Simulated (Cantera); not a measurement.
Predominance diagram of Fe at 1600 K against the partial pressures of O2 and H2O (log10, bar). Standard-state values (1 bar) from the NASA 1993 polynomials, evaluated with Cantera. Candidates: Fe(γ), FeO(s), Fe2O3(s), Fe3O4(s). Only these pure phases compete in this equilibrium. FeO: taken at fixed stoichiometry.

Task: Which phase is stable at these pairs, and which metal-bearing vapour leads over it? (-5.2, -4.1); (-4.4, -1.4); (-9.9, -8.2); (-2.1, -8.2); (-0.6, -9.6); (-9.1, -6.9); (-11.4, -6.9)

Result: 
```json
[
 {"log p(O2)": "-5.2", "log p(H2O)": "-4.1", "phase": "Fe3O4(s)", "chief vapour": "Fe(OH)2", "log p (bar)": "-8.8"},
 {"log p(O2)": "-4.4", "log p(H2O)": "-1.4", "phase": "Fe3O4(s)", "chief vapour": "Fe(OH)2", "log p (bar)": "-6.2"},
 {"log p(O2)": "-9.9", "log p(H2O)": "-8.2", "phase": "FeO(s)", "chief vapour": "Fe", "log p (bar)": "-6.5"},
 {"log p(O2)": "-2.1", "log p(H2O)": "-8.2", "phase": "Fe3O4(s)", "chief vapour": "FeO", "log p (bar)": "-9.3"},
 {"log p(O2)": "-0.6", "log p(H2O)": "-9.6", "phase": "Fe2O3(s)", "chief vapour": "FeO", "log p (bar)": "-9.6"},
 {"log p(O2)": "-9.1", "log p(H2O)": "-6.9", "phase": "FeO(s)", "chief vapour": "Fe", "log p (bar)": "-6.9"},
 {"log p(O2)": "-11.4", "log p(H2O)": "-6.9", "phase": "Fe(γ)", "chief vapour": "Fe", "log p (bar)": "-6.0"}
]
```
